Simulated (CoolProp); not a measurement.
A single-stage vapour-compression cycle with the fluid: evaporating at 296.15 K (dew point), condensing at 346.15 K (bubble point), superheat 2 K, subcooling 8 K, compressor efficiency 0.7, no pressure losses. The same conditions are run with several fluids, on thermodynamics alone (safety and materials aside).

The numbers come from the reference Helmholtz-energy equation of state of each fluid (n-perfluorohexane: Gao 2022; R407C: Lemmon 2003; R1224YDZ: Akasaka 2023; R113: Marx 1992; R1234ze(E): Thol 2016; chloromethane (R40): Thol 2014) in CoolProp. Blends and air are pseudo-pure fits.

| fluid | cooling COP | pressure ratio | discharge temperature (K) | refrigerating effect (kJ/kg) | volumetric capacity (kJ/m³) |
|---|---|---|---|---|---|
| n-perfluorohexane | 2.94 | 6.25 | 346.1 | 50.0 | 188 |
| R407C | 2.62 | 3.78 | 374.8 | 118 | 4800 |
| R1224YDZ | 3.43 | 4.50 | 349.7 | 117 | 1020 |
| R113 | 3.58 | 5.29 | 349.2 | 114 | 364 |
| R1234ze(E) | 3.15 | 3.67 | 354.1 | 109 | 2670 |
| chloromethane (R40) | 3.51 | 3.49 | 407.1 | 307 | 3790 |

The compression ends wet for: n-perfluorohexane.
